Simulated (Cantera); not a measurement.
Input (Python, Cantera) and output of one run.

```python
import numpy as np
import cantera as ct

gas_names = """
    C CF CF2 CF3 CF4 CH CHF3 CH2 CH2F2 CH3 CH3F CH4 C2 C2F2 C2F4 C2H C2HF C2H2,acetylene C2H2,vinylidene
    C2H3,vinyl C2H4 C2H5 C2H6 C3 C3H3,propargyl C3H4,allene C3H4,propyne C3H4,cyclo- C3H5,allyl
    C3H6,propylene C3H6,cyclo- C3H7,n-propyl C3H7,i-propyl C3H8 C4 C4H2 C4H4,1,3-cyclo- C4H6,butadiene
    C4H6,2-butyne C4H6,cyclo- C4H8,1-butene C4H8,cis2-buten C4H8,tr2-butene C4H8,isobutene C4H8,cyclo-
    C4H9,n-butyl C4H9,i-butyl C4H9,s-butyl C4H9,t-butyl C4H10,isobutane C4H10,n-butane C5 C5H6,1,3cyclo-
    C5H8,cyclo- C5H10,1-pentene C5H10,cyclo- C5H11,pentyl C5H11,t-pentyl C5H12,n-pentane C5H12,i-pentane
    CH3C(CH3)2CH3 C6H2 C6H5,phenyl C6H6 C6H10,cyclo- C6H12,1-hexene C6H12,cyclo- C6H13,n-hexyl
    C7H7,benzyl C7H8 C7H14,1-heptene C7H15,n-heptyl C7H16,n-heptane C8H8,styrene C8H10,ethylbenz
    C8H16,1-octene C8H17,n-octyl C8H18,isooctane C8H18,n-octane C9H19,n-nonyl C10H8,naphthale
    C10H21,n-decyl C12H9,o-bipheny C12H10,bipheny F F2 H HF H2 H2F2 H3F3 H4F4 H5F5 H6F6 H7F7
""".split()
cond_names = """
    C(gr) C6H6(L) C7H8(L) C8H18(L),n-octa
""".split()


def load(file, names, dense=False):
    # The tables refer to 1 bar. Condensed volumes are neglected.
    table = {s.name: s for s in ct.Species.list_from_file(file)}
    out = []
    for n in names:
        d = dict(table[n].input_data)
        d["thermo"] = dict(d["thermo"], **{"reference-pressure": 1e5})
        if dense:
            d["equation-of-state"] = {"model": "constant-volume", "density": "1e6 g/cm^3"}
        out.append(ct.Species.from_dict(d))
    return out


gas = ct.Solution(thermo="ideal-gas", species=load("nasa_gas.yaml", gas_names))
cond = {s.name: ct.Solution(thermo="fixed-stoichiometry", species=[s], name=s.name)
        for s in load("nasa_condensed.yaml", cond_names, dense=True)}
atoms = {
    'c-C4F8': {'C': 4, 'F': 8},
    'CH4': {'C': 1, 'H': 4},
    'H2': {'H': 2},
}
top_T = {'C(gr)': 4500}  # K; cautious upper limits of use, not melting points


def equilibrate(T, P, feed):
    n = {}
    for name, mol in feed.items():
        for a, k in atoms[name].items():
            n[a] = n.get(a, 0.0) + k * mol
    gas.TPX = T, P, n
    mass = sum(n.values()) * gas.mean_molecular_weight
    gas.equilibrate("TP")
    valid = [c for c in cond.values() if c.min_temp <= T <= top_T.get(c.name, c.max_temp)]
    mix = ct.Mixture([(gas, mass / gas.mean_molecular_weight)] + [(c, 0.0) for c in valid])
    mix.T, mix.P = T, P
    mix.equilibrate("TP", solver="gibbs", rtol=1e-10, max_steps=50000)
    return mix


results = []
T = 3198.15  # K
P = 79000  # Pa
for m in [0.14, 0.27, 0.51, 0.95, 1.8, 3.4, 6.3]:
    feed = {'c-C4F8': 1, 'CH4': 0.039, 'H2': m}  # mol
    mix = equilibrate(T, P, feed)
    results.append((T, P, feed, dict(zip(mix.species_names, mix.species_moles))))

top = {s: max(r[3][s] / sum(r[3][g] for g in gas_names) for r in results) for s in gas_names}
cols = sorted((s for s in top if top[s] > 0.001), key=lambda s: -top[s])[:6]
seen = [c for c in cond_names if any(r[3].get(c, 0) > 1e-12 for r in results)]
print("log10 of partial pressures in bar; condensed amounts in mol")
print(f"{'n(H2)':>10s}" + "".join(f"{s[:9]:>10s}" for s in cols + seen))
for T, P, feed, n in results:
    ng = sum(n[g] for g in gas_names)
    print(f"{feed['H2']:10.4g}" + "".join(f"{np.log10(max(n[s] / ng * P / 1e5, 1e-99)):10.3f}" for s in cols)
          + "".join(f"{n.get(c, 0):10.4g}" for c in seen))
```

It prints:

```
log10 of partial pressures in bar; condensed amounts in mol
     n(H2)        HF         F       CF2        H2         H        CF     C(gr)
      0.14    -1.218    -0.451    -0.520    -6.764    -3.935    -1.221     1.302
      0.27    -1.024    -0.466    -0.549    -6.346    -3.727    -1.236     1.412
      0.51    -0.811    -0.493    -0.604    -5.867    -3.487    -1.263     1.613
      0.95    -0.594    -0.547    -0.711    -5.326    -3.217    -1.317     1.974
       1.8    -0.375    -0.669    -0.954    -4.644    -2.875    -1.439     2.639
       3.4    -0.166    -1.137    -1.892    -3.289    -2.198    -1.907     3.698
       6.3    -0.249    -2.388    -4.392    -0.954    -1.031    -3.158     3.484
```

These are equilibrium values from Cantera (NASA tables, ideal gas, pure condensed phases), not measurements of a reactor. The feed counts by its element totals alone. The tables' values for C2F4 are old estimates; treat these amounts as uncertain. Gases not in the tables: C2F6 and larger saturated fluorocarbons.
